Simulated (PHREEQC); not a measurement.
PHREEQC input (ion-association model, phreeqc.dat):

```
SOLUTION 1
  temp 25
  units mol/kgw
  pH 7 charge
  S(-2) 0.0015
  Na 0.0028
END
```

Output (species under 1e-08 mol/kgw left out):

```
Initial solution 1.

-----------------------------Solution composition------------------------------

	Elements           Molality       Moles

	Na                2.800e-03   2.800e-03
	S(-2)             1.500e-03   1.500e-03

----------------------------Description of solution----------------------------

                                       pH  =  11.075      Charge balance
                                       pe  =   4.000
    Specific Conductance (µS/cm,  25°C)  = 471
                        Density (g/cm³)  =   0.99716
                               Volume (L)  =   1.00299
                        Activity of water  =   1.000
                 Ionic strength (mol/kgw)  =   2.825e-03
                       Mass of water (kg)  =   1.000e+00
                 Total alkalinity (eq/kg)  =   2.800e-03
                       Temperature (°C)  =  25.00
                  Electrical balance (eq)  =  -3.550e-14
 Percent error, 100*(Cat-|An|)/(Cat+|An|)  =  -0.00
                               Iterations  =   8
                                  Total H  = 1.110152e+02
                                  Total O  = 5.550749e+01

----------------------------Distribution of species----------------------------

                                               Log       Log       Log    mole V
   Species          Molality    Activity  Molality  Activity     Gamma  cm³/mol

   OH-             1.275e-03   1.202e-03    -2.894    -2.920    -0.026     -4.09
   H2O             5.551e+01   9.999e-01     1.744    -0.000     0.000     18.07
Na            2.800e-03
   Na+             2.800e-03   2.643e-03    -2.553    -2.578    -0.025     -1.45
S(-2)         1.500e-03
   HS-             1.475e-03   1.391e-03    -2.831    -2.857    -0.026     20.62
   S-2             2.510e-05   1.995e-05    -4.600    -4.700    -0.100     (0)
   H2S             1.023e-07   1.024e-07    -6.990    -6.990     0.000     37.16

------------------------------Saturation indices-------------------------------

  Phase               SI** log IAP   log K(298 K,   1 atm)

  H2(g)           -30.20    -33.30   -3.10  H2
  H2O(g)           -1.50     -0.00    1.50  H2O
  H2S(g)           -5.94    -13.93   -7.99  H2S
  O2(g)           -22.89    -25.78   -2.89  O2
  Sulfur           18.28     23.16    4.88  S

**For a gas, SI = log10(fugacity). Fugacity = pressure * phi / 1 atm.
  For ideal gases, phi = 1.
```

This is a speciation only: nothing precipitates in the calculation. Species that the database lacks are ignored. Rows of some solids may be left out of the saturation table. The pe isn't typed and stays at its default of 4, so the indices of metals, sulfur and redox gases mean little.
